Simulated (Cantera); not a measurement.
Cantera run, input and output.

```python
import numpy as np
import cantera as ct

gas = ct.Solution("gri30.yaml")
gas.TPX = 675, 71000, {'CH4': 1, 'C2H6': 0.21, 'C3H8': 0.087, 'O2': 3.74, 'N2': 14.1}
flame = ct.FreeFlame(gas, width=0.051)
flame.set_refine_criteria(ratio=3, slope=0.08, curve=0.16)
flame.transport_model = "mixture-averaged"
flame.solve(loglevel=0, auto=True)
z, T = flame.grid, flame.T
thick = (T[-1] - T[0]) / np.gradient(T, z).max()
show = ['CH4', 'C2H6', 'C3H8', 'CH2CO', 'H2O2', 'C2H4']
print(f"laminar burning velocity  {flame.velocity[0] * 100:.3f} cm/s")
print(f"burnt temperature         {T[-1]:.1f} K")
print(f"thermal thickness         {thick * 1e3:.4f} mm")
print(f"grid points               {len(z)}")
z0 = z[flame.heat_release_rate.argmax()]
print(f"{'z/mm':>9s}{'T/K':>9s}{'u/(m/s)':>9s}" + "".join(f"{s:>11s}" for s in show))
rows = []
for k in (-3, -2, -1.5, -1, -0.5, -0.25, 0, 0.25, 0.5, 1, 2, 4, 8):
    zz = z0 + k * thick
    rows.append([k * thick, np.interp(zz, z, T), np.interp(zz, z, flame.velocity),
                 *(np.interp(zz, z, flame.X[gas.species_index(s)]) for s in show)])
    print(f"{rows[-1][0] * 1e3:9.3f}{rows[-1][1]:9.1f}{rows[-1][2]:9.3f}" + "".join(f"{x:11.3e}" for x in rows[-1][3:]))
```

Output:

```
laminar burning velocity  168.595 cm/s
burnt temperature         2306.5 K
thermal thickness         0.4193 mm
grid points               151
     z/mm      T/K  u/(m/s)        CH4       C2H6       C3H8      CH2CO       H2O2       C2H4
   -1.258    675.1    1.687  5.221e-02  1.097e-02  4.543e-03  2.230e-09  1.409e-08  2.130e-07
   -0.839    676.4    1.693  5.207e-02  1.095e-02  4.537e-03  4.163e-08  1.595e-07  3.182e-06
   -0.629    681.2    1.708  5.174e-02  1.092e-02  4.527e-03  2.782e-07  7.162e-07  1.783e-05
   -0.419    714.1    1.799  5.018e-02  1.073e-02  4.469e-03  3.527e-06  3.850e-06  1.539e-04
   -0.210    989.8    2.531  3.925e-02  8.377e-03  3.361e-03  9.462e-05  1.419e-05  1.552e-03
   -0.105   1349.7    3.503  2.399e-02  3.789e-03  1.176e-03  3.419e-04  1.193e-05  2.568e-03
    0.000   1710.7    4.491  6.964e-03  2.653e-04  3.698e-05  3.765e-04  1.495e-06  1.021e-03
    0.105   1863.6    4.902  7.106e-04  1.269e-06  3.859e-08  7.637e-05  3.714e-07  5.705e-05
    0.210   1905.7    4.999  3.990e-05  1.884e-09  1.017e-11  5.451e-06  2.800e-07  1.196e-06
    0.419   1952.2    5.092  1.576e-07  3.959e-14  2.285e-17  2.551e-08  2.459e-07  9.416e-10
    0.839   2014.4    5.225  3.124e-11  1.039e-19  4.924e-24  7.996e-12  1.971e-07  3.639e-14
    1.677   2091.7    5.397  4.880e-17  4.754e-27  5.958e-34  1.999e-17  1.486e-07  3.750e-21
    3.354   2172.0    5.575  8.272e-18  3.909e-30  1.858e-44  6.640e-20  1.128e-07  5.728e-27
```

Computed with Cantera and GRI-Mech 3.0 (53 species, 325 reactions). Burning velocities carry a grid error of a few per cent, more on coarse grids.
